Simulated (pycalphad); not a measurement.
Computed with pycalphad from the COST 507 light-alloy database (1999), at 1 atm. The data set is of 1999 and partly superseded. Amounts are mole fractions of atoms.

Question: Give the equilibrium state of Al-1.668Si-1.174C (wt.%) at 427 °C.

Answer: fcc, fraction 0.935, with 0.37 Si, <0.01 C wt.%; AL4SIC4, fraction 0.058, with 15.3 Si, 26.1 C wt.%; diamond (Si), fraction 0.006, with >99.99 Si, <0.01 C wt.%.

Question: Give the equilibrium state of Al-1.668Si-1.174C (wt.%) at 627 °C.

Answer: fcc, fraction 0.797, with 0.59 Si, <0.01 C wt.%; liquid, fraction 0.144, with 5.4 Si, <0.01 C wt.%; AL8SIC7, fraction 0.059, with 8.6 Si, 25.6 C wt.%.

Database names, with the compositions (at.%) that they take in these runs: AL8SIC7: Al 50 C 44 Si 6; AL4SIC4: Al 44 C 44 Si 11.
